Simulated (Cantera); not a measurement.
Input (Python, Cantera) and output of one run.

```python
import numpy as np
import cantera as ct

gas_names = """
    C CCL CCL2 CCL3 CCL4 CH CHCL CHCL3 CH2 CH2CL2 CH3 CH3CL CH4 C2 C2CL2 C2CL4 C2CL6 C2H C2HCL
    C2H2,acetylene C2H2,vinylidene C2H3,vinyl C2H4 C2H5 C2H6 C3 C3H3,propargyl C3H4,allene C3H4,propyne
    C3H4,cyclo- C3H5,allyl C3H6,propylene C3H6,cyclo- C3H7,n-propyl C3H7,i-propyl C3H8 C4 C4H2
    C4H4,1,3-cyclo- C4H6,butadiene C4H6,2-butyne C4H6,cyclo- C4H8,1-butene C4H8,cis2-buten
    C4H8,tr2-butene C4H8,isobutene C4H8,cyclo- C4H9,n-butyl C4H9,i-butyl C4H9,s-butyl C4H9,t-butyl
    C4H10,isobutane C4H10,n-butane C5 C5H6,1,3cyclo- C5H8,cyclo- C5H10,1-pentene C5H10,cyclo-
    C5H11,pentyl C5H11,t-pentyl C5H12,n-pentane C5H12,i-pentane CH3C(CH3)2CH3 C6H2 C6H5,phenyl C6H6
    C6H10,cyclo- C6H12,1-hexene C6H12,cyclo- C6H13,n-hexyl C7H7,benzyl C7H8 C7H14,1-heptene
    C7H15,n-heptyl C7H16,n-heptane C8H8,styrene C8H10,ethylbenz C8H16,1-octene C8H17,n-octyl
    C8H18,isooctane C8H18,n-octane C9H19,n-nonyl C10H8,naphthale C10H21,n-decyl C12H9,o-bipheny
    C12H10,bipheny CL CL2 H HCL H2 Si SiC SiC2 SiC4H12 SiCL SiCL2 SiCL3 SiCL4 SiH SiHCL3 SiH2 SiH2CL2
    SiH3 SiH3CL SiH4 Si2 Si2C Si3
""".split()
cond_names = """
    C(gr) C6H6(L) C7H8(L) C8H18(L),n-octa Si(cr) Si(L) SiC(b)
""".split()


def load(file, names, dense=False):
    # The tables refer to 1 bar. Condensed volumes are neglected.
    table = {s.name: s for s in ct.Species.list_from_file(file)}
    out = []
    for n in names:
        d = dict(table[n].input_data)
        d["thermo"] = dict(d["thermo"], **{"reference-pressure": 1e5})
        if dense:
            d["equation-of-state"] = {"model": "constant-volume", "density": "1e6 g/cm^3"}
        out.append(ct.Species.from_dict(d))
    return out


gas = ct.Solution(thermo="ideal-gas", species=load("nasa_gas.yaml", gas_names))
cond = {s.name: ct.Solution(thermo="fixed-stoichiometry", species=[s], name=s.name)
        for s in load("nasa_condensed.yaml", cond_names, dense=True)}
atoms = {
    'SiCl4': {'Si': 1, 'CL': 4},
    'C3H8': {'C': 3, 'H': 8},
    'H2': {'H': 2},
}
top_T = {'C(gr)': 4500, 'SiC(b)': 3050}  # K; cautious upper limits of use, not melting points


def equilibrate(T, P, feed):
    n = {}
    for name, mol in feed.items():
        for a, k in atoms[name].items():
            n[a] = n.get(a, 0.0) + k * mol
    gas.TPX = T, P, n
    mass = sum(n.values()) * gas.mean_molecular_weight
    gas.equilibrate("TP")
    valid = [c for c in cond.values() if c.min_temp <= T <= top_T.get(c.name, c.max_temp)]
    mix = ct.Mixture([(gas, mass / gas.mean_molecular_weight)] + [(c, 0.0) for c in valid])
    mix.T, mix.P = T, P
    mix.equilibrate("TP", solver="gibbs", rtol=1e-10, max_steps=50000)
    return mix


results = []
feed = {'SiCl4': 1, 'C3H8': 0.4, 'H2': 1}  # mol
P = 380  # Pa
for T in [998, 1198, 1398, 1598, 1798, 1998, 2198]:
    mix = equilibrate(T, P, feed)
    results.append((T, P, feed, dict(zip(mix.species_names, mix.species_moles))))

top = {s: max(r[3][s] / sum(r[3][g] for g in gas_names) for r in results) for s in gas_names}
cols = sorted((s for s in top if top[s] > 1e-05), key=lambda s: -top[s])[:6]
seen = [c for c in cond_names if any(r[3].get(c, 0) > 1e-12 for r in results)]
print("log10 of partial pressures in bar; condensed amounts in mol")
print(f"{'T/K':>10s}" + "".join(f"{s[:9]:>10s}" for s in cols + seen))
for T, P, feed, n in results:
    ng = sum(n[g] for g in gas_names)
    print(f"{T:10.4g}" + "".join(f"{np.log10(max(n[s] / ng * P / 1e5, 1e-99)):10.3f}" for s in cols)
          + "".join(f"{n.get(c, 0):10.4g}" for c in seen))
```

It prints:

```
log10 of partial pressures in bar; condensed amounts in mol
       T/K       HCL        H2     SiCL4     SiCL2        CL         H     C(gr)    SiC(b)
       998    -2.960    -2.700    -3.157    -6.408   -10.308   -10.017    0.9231    0.2765
      1198    -2.675    -2.888    -3.458    -4.869    -8.014    -8.165    0.6318    0.5682
      1398    -2.576    -3.051    -4.021    -3.956    -6.460    -6.850    0.5024    0.6976
      1598    -2.584    -3.066    -4.975    -3.546    -5.426    -5.807    0.5971    0.6028
      1798    -2.627    -3.019    -5.978    -3.366    -4.687    -4.963    0.7444    0.4552
      1998    -2.684    -2.980    -6.868    -3.271    -4.116    -4.285    0.8754    0.3223
      2198    -2.768    -2.975    -7.693    -3.247    -3.673    -3.742     1.013    0.1674
```

Cantera equilibrium calculation (NASA polynomials, part measured and part estimated; ideal gas, pure solids and liquids). The tables' values for SiCl3, SiCl are old estimates; treat these amounts as uncertain.
